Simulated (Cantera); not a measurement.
# Stirred combustor or abatement burner

A perfectly stirred reactor is fed with C2H6 : O2 : N2 = 1 : 7.14 : 26.9 (molar parts), at 2330 Torr; it is adiabatic with a 648 K inlet, and is followed from long to short residence time, starting on the burning branch (τ in s: 0.24, 0.11, 0.05, 0.023, 0.011, 0.0049, 0.0022, 0.001, 0.00047, 0.00021, 9.8e-05, 4.5e-05).

Model: GRI-Mech 3.0 (53 species, 325 reactions), integrated in Cantera.

```json
[
 {"τ (s)": "0.24", "T (K)": "1766", "x C2H6": "4.27e-7", "x O2": "0.102", "x CO2": "0.0562", "x CH2O": "1.50e-7", "x CO": "8.27e-5"},
 {"τ (s)": "0.11", "T (K)": "1764", "x C2H6": "7.85e-7", "x O2": "0.102", "x CO2": "0.0561", "x CH2O": "2.59e-7", "x CO": "0.000140"},
 {"τ (s)": "0.050", "T (K)": "1763", "x C2H6": "1.40e-6", "x O2": "0.102", "x CO2": "0.0560", "x CH2O": "4.42e-7", "x CO": "0.000238"},
 {"τ (s)": "0.023", "T (K)": "1760", "x C2H6": "2.42e-6", "x O2": "0.102", "x CO2": "0.0558", "x CH2O": "7.56e-7", "x CO": "0.000402"},
 {"τ (s)": "0.011", "T (K)": "1756", "x C2H6": "4.02e-6", "x O2": "0.102", "x CO2": "0.0555", "x CH2O": "1.29e-6", "x CO": "0.000661"},
 {"τ (s)": "0.0049", "T (K)": "1750", "x C2H6": "6.95e-6", "x O2": "0.103", "x CO2": "0.0550", "x CH2O": "2.41e-6", "x CO": "0.00114"},
 {"τ (s)": "0.0022", "T (K)": "1739", "x C2H6": "1.20e-5", "x O2": "0.103", "x CO2": "0.0541", "x CH2O": "4.67e-6", "x CO": "0.00196"},
 {"τ (s)": "0.0010", "T (K)": "1723", "x C2H6": "2.10e-5", "x O2": "0.104", "x CO2": "0.0525", "x CH2O": "9.28e-6", "x CO": "0.00337"},
 {"τ (s)": "0.00047", "T (K)": "1698", "x C2H6": "3.77e-5", "x O2": "0.105", "x CO2": "0.0499", "x CH2O": "1.86e-5", "x CO": "0.00574"},
 {"τ (s)": "0.00021", "T (K)": "1651", "x C2H6": "8.02e-5", "x O2": "0.107", "x CO2": "0.0446", "x CH2O": "4.23e-5", "x CO": "0.0105"},
 {"τ (s)": "9.8e-5", "T (K)": "648", "x C2H6": "0.0285", "x O2": "0.204", "x CO2": "<1e-12", "x CH2O": "<1e-12", "x CO": "<1e-12"},
 {"τ (s)": "4.5e-5", "T (K)": "648", "x C2H6": "0.0285", "x O2": "0.204", "x CO2": "<1e-12", "x CH2O": "<1e-12", "x CO": "<1e-12"}
]
```
x: mole fraction; the columns are a selection and need not sum to one.
